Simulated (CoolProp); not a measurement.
The fluid at 293.15 K and 5.98 MPa flows at 4.3 m/s in a round tube of 2 mm bore and 1.5 µm roughness, fully developed (64/Re and Nu = 3.66 if laminar; Colebrook and Gnielinski if turbulent). The same conditions are run with several fluids, on thermodynamics alone (safety and materials aside).

The numbers come from the reference Helmholtz-energy equation of state of each fluid (CHF3 (R23): Penoncello 2003; ethylbenzene: Zhou 2012; toluene: Lemmon 2006; R245fa: Akasaka 2015; p-xylene: Zhou 2012) in CoolProp.

```
fluid         Reynolds number  Darcy friction factor  pressure drop (Pa/m)  heat-transfer coefficient (W/(m² K))  mass flow (kg/h)
------------  ---------------  ---------------------  --------------------  ------------------------------------  ----------------
CHF3 (R23)             109000                 0.0211                 89900                                 15100              44.8
ethylbenzene            11000                 0.0313                126000                                  6320              42.4
toluene                 12100                 0.0306                123000                                  6710              42.4
R245fa                  26000                 0.0261                165000                                  8840              66.5
p-xylene                11000                 0.0313                125000                                  6230              42.1
```

Transport values come from each fluid's own correlations; those of ethylbenzene, R245fa are estimates that may be off by 10 % or more.
